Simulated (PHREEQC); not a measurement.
PHREEQC input (ion-association model, phreeqc.dat):

```
SOLUTION 1
  temp 90
  units mol/kgw
  pH 7 charge
  F 0.420312
  N(-3) 0.21
  Si 5.2e-05
  B 0.0036
  C(4) 1 CO2(g) -3.5
END
```

Output (species under 1e-10 mol/kgw left out):

```
Initial solution 1.

-----------------------------Solution composition------------------------------

	Elements           Molality       Moles

	B                 3.600e-03   3.600e-03
	C(4)              3.446e-06   3.446e-06  Equilibrium with CO2(g)
	F                 4.203e-01   4.203e-01
	N(-3)             2.100e-01   2.100e-01
	Si                5.200e-05   5.200e-05

----------------------------Description of solution----------------------------

                                       pH  =   3.571      Charge balance
                                       pe  =   4.000
    Specific Conductance (µS/cm,  90°C)  = 49887
                        Density (g/cm³)  =   0.97047
                               Volume (L)  =   1.04281
                        Activity of water  =   0.991
                 Ionic strength (mol/kgw)  =   2.104e-01
                       Mass of water (kg)  =   1.000e+00
                 Total alkalinity (eq/kg)  =  -2.103e-01
                       Total CO2 (mol/kg)  =   3.446e-06
                       Temperature (°C)  =  90.00
                  Electrical balance (eq)  =  -3.705e-16
 Percent error, 100*(Cat-|An|)/(Cat+|An|)  =  -0.00
                               Iterations  =  22
                                  Total H  = 1.120518e+02
                                  Total O  = 5.550627e+01

----------------------------Distribution of species----------------------------

                                               Log       Log       Log    mole V
   Species          Molality    Activity  Molality  Activity     Gamma  cm³/mol

   H+              3.474e-04   2.686e-04    -3.459    -3.571    -0.112      0.00
   OH-             2.166e-09   1.452e-09    -8.664    -8.838    -0.174     -4.21
   H2O             5.551e+01   9.907e-01     1.744    -0.004     0.000     18.66
B             3.600e-03
   BF4-            3.558e-03   2.536e-03    -2.449    -2.596    -0.147     (0)
   BF3OH-          3.798e-05   2.707e-05    -4.420    -4.568    -0.147     (0)
   BF2(OH)2-       3.728e-06   2.657e-06    -5.429    -5.576    -0.147     (0)
   H3BO3           1.622e-08   1.702e-08    -7.790    -7.769     0.021     42.04
   BF(OH)3-        1.513e-09   1.078e-09    -8.820    -8.967    -0.147     (0)
C(4)          3.446e-06
   CO2             3.438e-06   3.608e-06    -5.464    -5.443     0.021     38.10
   HCO3-           7.793e-09   5.572e-09    -8.108    -8.254    -0.146     26.26
F             4.203e-01
   F-              1.357e-01   9.097e-02    -0.867    -1.041    -0.174     -2.53
   HF              1.281e-01   1.344e-01    -0.893    -0.872     0.021     14.03
   HF2-            7.096e-02   5.057e-02    -1.149    -1.296    -0.147     22.71
   BF4-            3.558e-03   2.536e-03    -2.449    -2.596    -0.147     (0)
   SiF6-2          5.200e-05   1.297e-05    -4.284    -4.887    -0.603     44.20
   BF3OH-          3.798e-05   2.707e-05    -4.420    -4.568    -0.147     (0)
   BF2(OH)2-       3.728e-06   2.657e-06    -5.429    -5.576    -0.147     (0)
   BF(OH)3-        1.513e-09   1.078e-09    -8.820    -8.967    -0.147     (0)
N(-3)         2.100e-01
   NH4+            2.100e-01   1.346e-01    -0.678    -0.871    -0.193     18.11
   NH3             1.142e-05   1.198e-05    -4.943    -4.921     0.021     23.97
Si            5.200e-05
   SiF6-2          5.200e-05   1.297e-05    -4.284    -4.887    -0.603     44.20

------------------------------Saturation indices-------------------------------

  Phase               SI** log IAP   log K(363 K,   1 atm)

  Chalcedony       -9.48    -12.41   -2.93  SiO2
  CO2(g)           -3.50     -5.44   -1.94  CO2	 Pressure   0.0 atm, phi 1.000
  H2(g)           -15.41    -18.52   -3.12  H2
  H2O(g)           -0.17     -0.00    0.16  H2O
  NH3(g)           -5.65     -4.92    0.73  NH3
  O2(g)           -35.01    -38.12   -3.11  O2
  Quartz           -9.22    -12.41   -3.19  SiO2
  SiO2(a)         -10.14    -12.41   -2.27  SiO2

**For a gas, SI = log10(fugacity). Fugacity = pressure * phi / 1 atm.
  For ideal gases, phi = 1.
```

No solid was allowed to form. At this temperature some constants are extrapolated from 25 °C, and those without enthalpy data are left unchanged. SiF6-2 is the database's only silicon fluoride. Real BF4- forms and hydrolyses slowly; the run takes it at equilibrium. Rows of some solids may be left out of the saturation table. The pe isn't typed and stays at its default of 4, so the indices of metals, sulfur and redox gases mean little. The printed conductance leaves out ions that have no diffusion coefficient in the database. Solids whose constants lack an enthalpy keep their 25 °C log K in the table.
